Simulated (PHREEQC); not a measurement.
PHREEQC input (ion-association model, wateq4f.dat):

```
SOLUTION_SPECIES
  PO4-3 + 3H+ = H3PO4  # constants of phreeqc.dat
    -log_k 21.721
    -delta_h -10.1 kJ
SOLUTION 1
  temp 25
  units mol/kgw
  pH 7 charge
  C(4) 0.0042
  K 0.3334
  S(6) 0.12
  P 0.085
END
```

Output (species under 1e-12 mol/kgw left out):

```
Initial solution 1.

-----------------------------Solution composition------------------------------

	Elements           Molality       Moles

	C(4)              4.200e-03   4.200e-03
	K                 3.334e-01   3.334e-01
	P                 8.500e-02   8.500e-02
	S(6)              1.200e-01   1.200e-01

----------------------------Description of solution----------------------------

                                       pH  =   5.660      Charge balance
                                       pe  =   4.000
                        Activity of water  =   0.991
                 Ionic strength (mol/kgw)  =   3.854e-01
                       Mass of water (kg)  =   1.000e+00
                 Total alkalinity (eq/kg)  =   8.400e-03
                       Total CO2 (mol/kg)  =   4.200e-03
                       Temperature (°C)  =  25.00
                  Electrical balance (eq)  =  -1.857e-12
 Percent error, 100*(Cat-|An|)/(Cat+|An|)  =  -0.00
                               Iterations  =   8
                                  Total H  = 1.111760e+02
                                  Total O  = 5.633561e+01

----------------------------Distribution of species----------------------------

                                               Log       Log       Log    mole V
   Species          Molality    Activity  Molality  Activity     Gamma  cm³/mol

   H+              2.831e-06   2.189e-06    -5.548    -5.660    -0.112      0.00
   OH-             6.937e-09   4.533e-09    -8.159    -8.344    -0.185     (0)
   H2O             5.551e+01   9.914e-01     1.744    -0.004     0.000     18.07
C(4)          4.200e-03
   CO2             3.203e-03   3.500e-03    -2.494    -2.456     0.039     (0)
   HCO3-           9.973e-04   7.049e-04    -3.001    -3.152    -0.151     (0)
   CO3-2           6.050e-08   1.510e-08    -7.218    -7.821    -0.603     (0)
K             3.334e-01
   K+              2.957e-01   1.958e-01    -0.529    -0.708    -0.179     (0)
   KSO4-           3.686e-02   2.605e-02    -1.433    -1.584    -0.151     (0)
   KHPO4-          8.398e-04   5.936e-04    -3.076    -3.227    -0.151     (0)
P             8.500e-02
   H2PO4-          7.756e-02   5.482e-02    -1.110    -1.261    -0.151     (0)
   HPO4-2          6.588e-03   1.555e-03    -2.181    -2.808    -0.627     (0)
   KHPO4-          8.398e-04   5.936e-04    -3.076    -3.227    -0.151     (0)
   H3PO4           1.617e-05   1.767e-05    -4.791    -4.753     0.039     (0)
   PO4-3           8.247e-09   3.201e-10    -8.084    -9.495    -1.411     (0)
S(6)          1.200e-01
   SO4-2           8.313e-02   1.893e-02    -1.080    -1.723    -0.643     (0)
   KSO4-           3.686e-02   2.605e-02    -1.433    -1.584    -0.151     (0)
   HSO4-           5.895e-06   4.030e-06    -5.230    -5.395    -0.165     (0)

------------------------------Saturation indices-------------------------------

  Phase               SI** log IAP   log K(298 K,   1 atm)

  CO2(g)           -0.99     -2.46   -1.47  CO2
  H2(g)           -19.32    -22.47   -3.15  H2
  H2O(g)           -1.51     -0.00    1.51  H2O
  O2(g)           -44.56    -47.45   -2.89  O2

**For a gas, SI = log10(fugacity). Fugacity = pressure * phi / 1 atm.
  For ideal gases, phi = 1.
```

No solid was allowed to form. H3PO4, which wateq4f.dat lacks, is added to it with the constant of phreeqc.dat. Rows of some solids may be left out of the saturation table. The pe isn't typed and stays at its default of 4, so the indices of metals, sulfur and redox gases mean little.
